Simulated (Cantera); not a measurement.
A Cantera script and what it prints.

```python
import numpy as np
import cantera as ct

gas_names = [...]  # 109 gases of nasa_gas.yaml made of C, Cl, H, Si
cond_names = """
    C(gr) C6H6(L) C7H8(L) C8H18(L),n-octa Si(cr) Si(L) SiC(b)
""".split()


# ... load() reads the species with a 1 bar reference pressure and builds the phases ...
atoms = {
    'CCl4': {'C': 1, 'CL': 4},
    'Si': {'Si': 1},
    'H2': {'H': 2},
}
top_T = {'C(gr)': 4500, 'SiC(b)': 3050}  # K; cautious upper limits of use, not melting points


# ... equilibrate(T, P, feed) seeds the gas with the atoms and calls Mixture.equilibrate('TP', solver="vcs", rtol=1e-11, max_steps=5000) ...
results = []
feed = {'CCl4': 1, 'Si': 0.16, 'H2': 0.13}  # mol
T = 1375  # K
P = 25000  # Pa
mix = equilibrate(T, P, feed)
results.append((T, P, feed, dict(zip(mix.species_names, mix.species_moles))))
print(gas.report(threshold=1e-06))
for i in range(1, mix.n_phases):
    print(f"{mix.phase(i).name:16s} {mix.phase_moles(i):12.5e} mol")
```

It prints:

```
       temperature   1375 K
          pressure   25000 Pa
           density   0.1594 kg/m^3
  mean mol. weight   72.893 kg/kmol
   phase of matter   gas

                          1 kg             1 kmol
                     ---------------   ---------------
          enthalpy       -2.1804e+05       -1.5893e+07  J
   internal energy       -3.7487e+05       -2.7326e+07  J
           entropy            4176.3        3.0442e+05  J/K
    Gibbs function       -5.9605e+06       -4.3448e+08  J
 heat capacity c_p            574.95             41910  J/K
 heat capacity c_v            460.89             33596  J/K

                      mass frac. Y      mole frac. X     chem. pot. / RT
                     ---------------   ---------------   ---------------
              CCL3        3.9173e-06        2.4125e-06           -49.624
              CCL4        0.00011327        5.3678e-05           -65.488
             C2CL2        1.9047e-06        1.4626e-06           -35.791
                CL          0.019687           0.04048           -15.864
               CL2           0.73005           0.75057           -31.728
               HCL          0.064678           0.12932           -36.652
             SiCL4           0.18547          0.079578           -110.63
     [ +102 minor]        3.4291e-06        1.7013e-06

C(gr)             9.99878e-01 mol
Si(cr)            0.00000e+00 mol
SiC(b)            0.00000e+00 mol
```

Method: chemical equilibrium by Gibbs-energy minimisation in Cantera with the NASA 1993 tables (ideal gas, pure condensed phases).
